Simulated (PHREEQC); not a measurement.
Part of a PHREEQC output (ion-association model, phreeqc.dat) (species under 1e-09 mol/kgw left out):

```
Initial solution 1.

-----------------------------Solution composition------------------------------

	Elements           Molality       Moles

	C(4)              3.349e-04   3.349e-04  Equilibrium with CO2(g)
	F                 1.195e-01   1.195e-01
	Na                7.650e-02   7.650e-02

----------------------------Description of solution----------------------------

                                       pH  =   3.356      Charge balance
                                       pe  =   4.000
    Specific Conductance (µS/cm,  25°C)  = 6431
                        Density (g/cm³)  =   1.00064
                               Volume (L)  =   1.00345
                        Activity of water  =   0.997
                 Ionic strength (mol/kgw)  =   7.526e-02
                       Mass of water (kg)  =   1.000e+00
                 Total alkalinity (eq/kg)  =  -4.300e-02
                       Total CO2 (mol/kg)  =   3.349e-04
                       Temperature (°C)  =  25.00
                  Electrical balance (eq)  =   3.887e-13
 Percent error, 100*(Cat-|An|)/(Cat+|An|)  =   0.00
                               Iterations  =  11
                                  Total H  = 1.110554e+02
                                  Total O  = 5.550689e+01

----------------------------Distribution of species----------------------------

                                               Log       Log       Log    mole V
   Species          Molality    Activity  Molality  Activity     Gamma  cm³/mol

   H+              5.259e-04   4.402e-04    -3.279    -3.356    -0.077      0.00
   H2O             5.551e+01   9.968e-01     1.744    -0.001     0.000     18.07
C(4)          3.349e-04
   CO2             3.344e-04   3.403e-04    -3.476    -3.468     0.008     34.43
   HCO3-           4.256e-07   3.427e-07    -6.371    -6.465    -0.094     25.08
   NaHCO3          1.134e-08   1.154e-08    -7.945    -7.938     0.008      1.80
   (CO2)2          2.089e-09   2.125e-09    -8.680    -8.673     0.008     68.87
F             1.195e-01
   F-              6.662e-02   5.215e-02    -1.176    -1.283    -0.106     -1.09
   HF              3.384e-02   3.443e-02    -1.471    -1.463     0.008     12.50
   HF2-            8.638e-03   6.889e-03    -2.064    -2.162    -0.098     22.29
   NaF             1.766e-03   1.797e-03    -2.753    -2.745     0.008      7.26
Na            7.650e-02
   Na+             7.473e-02   5.989e-02    -1.126    -1.223    -0.096     -1.15
   NaF             1.766e-03   1.797e-03    -2.753    -2.745     0.008      7.26
   NaHCO3          1.134e-08   1.154e-08    -7.945    -7.938     0.008      1.80

------------------------------Saturation indices-------------------------------

  Phase               SI** log IAP   log K(298 K,   1 atm)

  CO2(g)           -2.00     -3.47   -1.47  CO2	 Pressure   0.0 atm, phi 1.000
  H2(g)           -14.76    -17.86   -3.10  H2
  H2O(g)           -1.50     -0.00    1.50  H2O
  O2(g)           -53.77    -56.66   -2.89  O2

**For a gas, SI = log10(fugacity). Fugacity = pressure * phi / 1 atm.
  For ideal gases, phi = 1.
```

Task: What share of the Na does its main species hold, and what mean charge does dissolved Na carry?

Result: Na+ holds 98 % of the Na; over all its species the charge per Na is 0.98.

No solid was allowed to form. Rows of some solids may be left out of the saturation table. The pe isn't typed and stays at its default of 4, so the indices of metals, sulfur and redox gases mean little. The printed conductance leaves out ions that have no diffusion coefficient in the database.
